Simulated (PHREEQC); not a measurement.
Part of a PHREEQC output (ion-association model, wateq4f.dat) (species under 1e-09 mol/kgw left out):

```
Initial solution 1.

-----------------------------Solution composition------------------------------

	Elements           Molality       Moles

	C(4)              1.100e-03   1.100e-03
	K                 2.710e-02   2.710e-02
	Si                1.300e-02   1.300e-02

----------------------------Description of solution----------------------------

                                       pH  =  11.962      Charge balance
                                       pe  =   4.000
                        Activity of water  =   0.999
                 Ionic strength (mol/kgw)  =   2.934e-02
                       Mass of water (kg)  =   1.000e+00
                 Total alkalinity (eq/kg)  =   2.710e-02
                       Total CO2 (mol/kg)  =   1.100e-03
                       Temperature (°C)  =  25.00
                  Electrical balance (eq)  =  -5.345e-11
 Percent error, 100*(Cat-|An|)/(Cat+|An|)  =  -0.00
                               Iterations  =   8
                                  Total H  = 1.110612e+02
                                  Total O  = 5.557235e+01

----------------------------Distribution of species----------------------------

                                               Log       Log       Log    mole V
   Species          Molality    Activity  Molality  Activity     Gamma  cm³/mol

   OH-             1.084e-02   9.160e-03    -1.965    -2.038    -0.073     (0)
   H2O             5.551e+01   9.991e-01     1.744    -0.000     0.000     18.07
C(4)          1.100e-03
   CO3-2           1.084e-03   5.849e-04    -2.965    -3.233    -0.268     (0)
   HCO3-           1.589e-05   1.362e-05    -4.799    -4.866    -0.067     (0)
K             2.710e-02
   K+              2.710e-02   2.293e-02    -1.567    -1.640    -0.073     (0)
Si            1.300e-02
   H3SiO4-         1.177e-02   9.990e-03    -1.929    -2.000    -0.071     (0)
   H2SiO4-2        1.154e-03   6.223e-04    -2.938    -3.206    -0.268     (0)
   H4SiO4          7.349e-05   7.398e-05    -4.134    -4.131     0.003     (0)

------------------------------Saturation indices-------------------------------

  Phase               SI** log IAP   log K(298 K,   1 atm)

  Chalcedony       -0.58     -4.13   -3.55  SiO2
  CO2(g)           -9.01    -10.48   -1.47  CO2
  Cristobalite     -0.54     -4.13   -3.59  SiO2
  H2(g)           -31.92    -35.07   -3.15  H2
  H2O(g)           -1.51     -0.00    1.51  H2O
  O2(g)           -19.34    -22.23   -2.89  O2
  Quartz           -0.15     -4.13   -3.98  SiO2
  Silicagel        -1.11     -4.13   -3.02  SiO2
  SiO2(a)          -1.42     -4.13   -2.71  SiO2

**For a gas, SI = log10(fugacity). Fugacity = pressure * phi / 1 atm.
  For ideal gases, phi = 1.
```

Task: What share of the Si does its main species hold, and what mean charge does dissolved Si carry?

Result: H3SiO4- holds 91 % of the Si; over all its species the charge per Si is -1.08.

Precipitation was switched off in this run. Species that the database lacks are ignored. Rows of some solids may be left out of the saturation table. The pe isn't typed and stays at its default of 4, so the indices of metals, sulfur and redox gases mean little.
